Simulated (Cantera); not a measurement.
Input: 1 mol CO, 0.05 mol NH3, at 0.100 bar.

These are equilibrium values from Cantera (NASA tables, ideal gas, pure condensed phases), not measurements of a reactor. Candidate condensed phases: C, C6H6, C7H8, C8H18, H2O; 136 gas species. Rates play no part.

Task: At 1798 K, list the 6 most abundant gas species with their mole fractions, and the condensed phases.

Result: CO 0.909, H2 0.0680, N2 0.0227, H 0.000290, HCN 4.26e-5, CO2 3.50e-5. Condensed: gas only.
